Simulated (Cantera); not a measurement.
Cantera run:

```python
import numpy as np
import cantera as ct

gas_names = [...]  # 58 gases of nasa_gas.yaml made of F, H, N, O, Si
cond_names = """
    H2O(s) H2O(L) Si(cr) Si(L) SiO2(Lqz) SiO2(hqz) SiO2(L) Si2N2O(s) Si3N4(a)
""".split()


# ... load() reads the species with a 1 bar reference pressure and builds the phases ...
atoms = {
    'SiF4': {'Si': 1, 'F': 4},
    'NO': {'N': 1, 'O': 1},
    'H2': {'H': 2},
}
top_T = {'Si2N2O(s)': 2100, 'Si3N4(a)': 2400}  # K; cautious upper limits of use, not melting points


# ... equilibrate(T, P, feed) seeds the gas with the atoms and calls Mixture.equilibrate('TP', solver="vcs", rtol=1e-11, max_steps=5000) ...
results = []
feed = {'SiF4': 1, 'NO': 3.9, 'H2': 49}  # mol
for P in [5, 26, 140, 710, 3700, 19000, 100000]:
    for T in [750, 850, 950, 1050, 1150, 1250, 1350, 1450, 1550, 1650, 1750, 1850, 1950, 2050]:
        mix = equilibrate(T, P, feed)
        results.append((T, P, feed, dict(zip(mix.species_names, mix.species_moles))))

for T, P, feed, n in results:
    print(f"{T:7g} {P:10.4g}  " + (" + ".join(c for c in cond_names if n.get(c, 0) > 1e-12) or "gas only"))
```

It prints:

```
    750          5  SiO2(Lqz)
    850          5  SiO2(hqz)
    950          5  SiO2(hqz)
   1050          5  SiO2(hqz)
   1150          5  SiO2(hqz)
   1250          5  SiO2(hqz)
   1350          5  SiO2(hqz)
   1450          5  SiO2(hqz)
   1550          5  SiO2(hqz)
   1650          5  gas only
   1750          5  gas only
   1850          5  gas only
   1950          5  gas only
   2050          5  gas only
    750         26  SiO2(Lqz)
    850         26  SiO2(hqz)
    950         26  SiO2(hqz)
   1050         26  SiO2(hqz)
   1150         26  SiO2(hqz)
   1250         26  SiO2(hqz)
   1350         26  SiO2(hqz)
   1450         26  SiO2(hqz)
   1550         26  SiO2(hqz)
   1650         26  SiO2(hqz)
   1750         26  gas only
   1850         26  gas only
   1950         26  gas only
   2050         26  gas only
    750        140  SiO2(Lqz)
    850        140  SiO2(hqz)
    950        140  SiO2(hqz)
   1050        140  SiO2(hqz)
   1150        140  SiO2(hqz)
   1250        140  SiO2(hqz)
   1350        140  SiO2(hqz)
   1450        140  SiO2(hqz)
   1550        140  SiO2(hqz)
   1650        140  SiO2(hqz)
   1750        140  SiO2(L)
   1850        140  gas only
   1950        140  gas only
   2050        140  gas only
    750        710  SiO2(Lqz)
    850        710  SiO2(hqz)
    950        710  SiO2(hqz)
   1050        710  SiO2(hqz)
   1150        710  SiO2(hqz)
   1250        710  SiO2(hqz)
   1350        710  SiO2(hqz)
   1450        710  SiO2(hqz)
   1550        710  SiO2(hqz)
   1650        710  SiO2(hqz)
   1750        710  SiO2(L)
   1850        710  SiO2(L)
   1950        710  gas only
   2050        710  gas only
    750       3700  SiO2(Lqz)
    850       3700  SiO2(hqz)
    950       3700  SiO2(hqz)
   1050       3700  SiO2(hqz)
   1150       3700  SiO2(hqz)
   1250       3700  SiO2(hqz)
   1350       3700  SiO2(hqz)
   1450       3700  SiO2(hqz)
   1550       3700  SiO2(hqz)
   1650       3700  SiO2(hqz)
   1750       3700  SiO2(L)
   1850       3700  SiO2(L)
   1950       3700  SiO2(L)
   2050       3700  gas only
    750    1.9e+04  SiO2(Lqz)
    850    1.9e+04  SiO2(hqz)
    950    1.9e+04  SiO2(hqz)
   1050    1.9e+04  SiO2(hqz)
   1150    1.9e+04  SiO2(hqz)
   1250    1.9e+04  SiO2(hqz)
   1350    1.9e+04  SiO2(hqz)
   1450    1.9e+04  SiO2(hqz)
   1550    1.9e+04  SiO2(hqz)
   1650    1.9e+04  SiO2(hqz)
   1750    1.9e+04  SiO2(L)
   1850    1.9e+04  SiO2(L)
   1950    1.9e+04  SiO2(L)
   2050    1.9e+04  SiO2(L)
    750      1e+05  SiO2(Lqz)
    850      1e+05  SiO2(hqz)
    950      1e+05  SiO2(hqz)
   1050      1e+05  SiO2(hqz)
   1150      1e+05  SiO2(hqz)
   1250      1e+05  SiO2(hqz)
   1350      1e+05  SiO2(hqz)
   1450      1e+05  SiO2(hqz)
   1550      1e+05  SiO2(hqz)
   1650      1e+05  SiO2(hqz)
   1750      1e+05  SiO2(L)
   1850      1e+05  SiO2(L)
   1950      1e+05  SiO2(L)
   2050      1e+05  SiO2(L)
```

Cantera equilibrium calculation (NASA polynomials, part measured and part estimated; ideal gas, pure solids and liquids). The tables' values for SiF2, SiF3 are old estimates. The tables hold silica as quartz up to 1696 K and as liquid above; real silica turns to tridymite and cristobalite and melts near 1996 K.
